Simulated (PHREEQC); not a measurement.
# Acid rinse or clean: speciation

Solution (35 °C): 0.025 mol/kgw HBr, 0.0028 mol/kgw FeCl3 and 0.00012 mol/kgw MgCl2. Closed to the air; pH follows from the charge balance.

Model: ion-association model, phreeqc.dat, run in PHREEQC.

**Question.** Give the saturation index SI = log(IAP/K) of Hematite (Fe2O3), Goethite (FeOOH), before anything precipitates. Which could form?

**Answer.** Hematite +8.08; Goethite +3.01. Supersaturated: Hematite, Goethite. (pH 1.66.)

A positive SI says that a solid can form, not how fast.
